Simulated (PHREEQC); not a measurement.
PHREEQC input (ion-association model, phreeqc.dat):

```
SOLUTION 1
  temp 20
  units mol/kgw
  pH 7 charge
  Na 0.006
  Cl 0.0031
END
```

Output:

```
Initial solution 1.

-----------------------------Solution composition------------------------------

	Elements           Molality       Moles

	Cl                3.100e-03   3.100e-03
	Na                6.000e-03   6.000e-03

----------------------------Description of solution----------------------------

                                       pH  =  11.591      Charge balance
                                       pe  =   4.000
    Specific Conductance (µS/cm,  20°C)  = 932
                        Density (g/cm³)  =   0.99847
                               Volume (L)  =   1.00183
                        Activity of water  =   1.000
                 Ionic strength (mol/kgw)  =   6.000e-03
                       Mass of water (kg)  =   1.000e+00
                 Total alkalinity (eq/kg)  =   2.900e-03
                       Temperature (°C)  =  20.00
                  Electrical balance (eq)  =  -1.369e-11
 Percent error, 100*(Cat-|An|)/(Cat+|An|)  =  -0.00
                               Iterations  =   7
                                  Total H  = 1.110153e+02
                                  Total O  = 5.550912e+01

----------------------------Distribution of species----------------------------

                                               Log       Log       Log    mole V
   Species          Molality    Activity  Molality  Activity     Gamma  cm³/mol

   OH-             2.900e-03   2.669e-03    -2.538    -2.574    -0.036     -4.28
   H+              2.759e-12   2.564e-12   -11.559   -11.591    -0.032      0.00
   H2O             5.551e+01   9.998e-01     1.744    -0.000     0.000     18.05
Cl            3.100e-03
   Cl-             3.100e-03   2.855e-03    -2.509    -2.544    -0.036     17.95
H(0)          9.778e-35
   H2              4.889e-35   4.896e-35   -34.311   -34.310     0.001     28.61
Na            6.000e-03
   Na+             6.000e-03   5.535e-03    -2.222    -2.257    -0.035     -1.69
   NaOH            1.476e-15   1.478e-15   -14.831   -14.830     0.001     (0)
O(0)          7.934e-26
   O2              3.967e-26   3.973e-26   -25.402   -25.401     0.001     29.98

------------------------------Saturation indices-------------------------------

  Phase               SI** log IAP   log K(293 K,   1 atm)

  H2(g)           -31.22    -34.31   -3.09  H2
  H2O(g)           -1.63     -0.00    1.63  H2O
  Halite           -6.37     -4.80    1.57  NaCl
  O2(g)           -22.55    -25.40   -2.85  O2

**For a gas, SI = log10(fugacity). Fugacity = pressure * phi / 1 atm.
  For ideal gases, phi = 1.
```

Precipitation was switched off in this run. Species that the database lacks are ignored. Rows of some solids may be left out of the saturation table. The pe isn't typed and stays at its default of 4, so the indices of metals, sulfur and redox gases mean little.
